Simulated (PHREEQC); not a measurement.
## Copper plating or etch bath: an equilibrium model

Dissolve 0.025 mol/kgw CuSO4, 0.00026 mol/kgw HCl and 0.00039 mol/kgw Na2SO4 at 70 °C. Closed to the air; pH follows from the charge balance.

Computed with PHREEQC (ion-association model, wateq4f.dat).

Task: Give the saturation index SI = log(IAP/K) of Cu(OH)2 (Cu(OH)2), Atacamite (Cu2(OH)3Cl), Tenorite (CuO), Chalcanthite (CuSO4:5H2O), before anything precipitates. Which could form?

Result: Cu(OH)2 -1.28; Atacamite -1.54; Tenorite -0.26; Chalcanthite -1.91. All of them are undersaturated. (pH 4.05.)

Away from 25 °C the constants follow the database's enthalpies or fits; those with neither stay at their 25 °C values.

A positive SI says that a solid can form, not how fast.
